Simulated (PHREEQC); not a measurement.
# Buffer: speciation

Solution (25 °C): 0.084 mol KHCO3, 0.022 mol Na2B4O7 and 0.0012 mol KCl per kg of water. Closed to the air; pH follows from the charge balance.

Model: Pitzer model, pitzer.dat, run in PHREEQC.

Problem. Give the saturation index SI = log(IAP/K) of Natron (Na2CO3:10H2O), K2B4O7:4H2O (K2B4O7:4H2O), Nahcolite (NaHCO3), KB5O8:4H2O (KB5O8:4H2O), NaBO2:4H2O (NaBO2:4H2O), Kalicinite (KHCO3), before anything precipitates. Which could form?

Solution. Natron -4.75; K2B4O7:4H2O -3.91; Nahcolite -2.30; KB5O8:4H2O -3.79; NaBO2:4H2O -3.46; Kalicinite -2.85. All of them are undersaturated. (pH 8.95.)
